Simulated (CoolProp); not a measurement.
Saturation properties of CF3OCH3 (HFE-143m) (Tc = 104.8 °C, pc = 36.45 bar, ω = 0.289).

Values from CoolProp's reference Helmholtz-energy equation of state, Akasaka 2012.

| T (°C) | p (bar) | vapour density (kg/m³) | enthalpy of vaporisation (kJ/kg) | liquid cp (kJ/(kg K)) |
|---|---|---|---|---|
| 5.95 | 3.155 | 15.20 | 193.5 | 1.412 |
| 12.85 | 3.959 | 18.97 | 188.1 | 1.432 |
| 19.75 | 4.911 | 23.47 | 182.4 | 1.455 |
| 26.75 | 6.043 | 28.89 | 176.3 | 1.481 |
| 33.65 | 7.340 | 35.23 | 170.0 | 1.511 |
| 40.55 | 8.835 | 42.72 | 163.3 | 1.546 |
| 47.45 | 10.55 | 51.59 | 156.1 | 1.587 |
| 54.35 | 12.49 | 62.13 | 148.3 | 1.636 |
| 61.25 | 14.70 | 74.73 | 139.9 | 1.699 |
| 68.15 | 17.18 | 89.94 | 130.6 | 1.781 |
| 75.15 | 20.02 | 108.9 | 120.0 | 1.897 |

It boils at -23.6 °C under 1 atm.
